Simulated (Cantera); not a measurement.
Feed: 1 mol SiO₂, 0.6 mol C, 1.5 mol N₂, 0.35 mol CH₄, held at 2500 K.

Equilibrium computed with Cantera from the NASA thermochemical tables; the gas is ideal and each condensed phase is pure. Candidate condensed phases: C, C₆H₆, C₇H₈, C₈H₁₈, H₂O, Si, SiC, SiO₂, Si₂N₂O, Si₃N₄; 151 gas species. The tables hold silica as quartz up to 1696 K and as liquid above; real silica turns to tridymite and cristobalite and melts near 1996 K. Gases not in the tables: Si(OH)₄. Equilibrium is a limit: real reactors are often held back by kinetics, nucleation or transport.

Which condensed phases are stable at each of these points (P (Pa)): 10, 36, 130, 460, 1700, 6000, 22000, 77000, 280000, 1000000?


```csv
P (Pa),condensed phases,Si condensed (%)
10,gas only,0.0
36,gas only,0.0
130,gas only,0.0
460,gas only,0.0
1700,gas only,0.0
6000,gas only,0.0
22000,gas only,0.0
77000,gas only,0.0
280000,SiO₂(l),0.8
1000000,SiO₂(l),3.8
```

From 0.000100 bar to 0.770 bar nothing is condensed. From 2.80 bar to 10.0 bar the condensed part is SiO₂(l).
